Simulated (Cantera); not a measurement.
Feed: 1 mol C, 0.037 mol CO₂, 2.4 mol N₂, held at 5.90 bar.

These are equilibrium values from Cantera (NASA tables, ideal gas, pure condensed phases), not measurements of a reactor. Candidate condensed phases: C; 45 gas species. Ions and electrons are included (thermal ionisation). The numbers say what is thermodynamically allowed, not how fast it happens.

x: gas mole fraction; n: condensed amount in mol.

| T (K) | x N₂ | x CN | x C | x C₃ | x CO | x C₂ | x N | n C(graphite) |
|---|---|---|---|---|---|---|---|---|
| 2000 | 0.970 | 2.29e-7 | 5.16e-12 | 4.70e-12 | 0.0299 | <1e-12 | 3.66e-10 | 0.963 |
| 2500 | 0.970 | 4.18e-5 | 2.82e-8 | 8.42e-8 | 0.0299 | 7.76e-9 | 1.19e-7 | 0.963 |
| 3000 | 0.968 | 0.00132 | 8.59e-6 | 5.29e-5 | 0.0299 | 5.37e-6 | 5.64e-6 | 0.955 |
| 3500 | 0.943 | ? | ? | ? | 0.0295 | ? | ? | ? |
| 4000 | 0.807 | ? | ? | ? | 0.0263 | ? | ? | 0 |
| 4500 | 0.764 | 0.103 | 0.0319 | 0.0442 | 0.0253 | 0.0206 | 0.00324 | 0 |
| 5000 | 0.717 | 0.120 | 0.0800 | 0.0193 | 0.0242 | 0.0252 | 0.0116 | 0 |

Task: Complete the blanks.

Result: 
- 4000, x CN: 0.0669
- 4000, x C: 0.00797
- 4000, x C₃: 0.0616
- 4000, x C₂: 0.0100
- 4000, x N: 0.000656
- 3500, x CN: 0.0152
- 3500, x C: 0.000503
- 3500, x C₃: 0.00495
- 3500, x C₂: 0.000555
- 3500, x N: 8.86e-5
- 3500, n C(graphite): 0.848
